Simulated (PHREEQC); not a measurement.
Predominance of Ag at 25 °C: total Ag 3e-05 mol/kgw, in an inert sodium salt; pH is set by adding NaOH or an inert acid, and the ionic strength runs from 0.0011 to 0.14 mol/kgw over the map. No CO2 enters from the air. The second axis is pe, inside the stability field of water, with full redox equilibrium. Only these solids could form: Ag2O, AgMetal.  Each point names the form that holds most of the Ag.

Computed with PHREEQC (ion-association model, wateq4f.dat).

**Question.** Which form predominates at each of these points? (1) pH 3, pe 15 (Eh 0.89 V); (2) pH 1, pe 11 (Eh 0.65 V); (3) pH 11, pe 4 (Eh 0.24 V); (4) pH 13, pe -11 (Eh -0.65 V).

**Answer.** (1) Ag+; (2) Ag+; (3) AgMetal (solid); (4) AgMetal (solid).

Phases and species missing from the database can't appear, and slow reactions may keep a real system off this map.
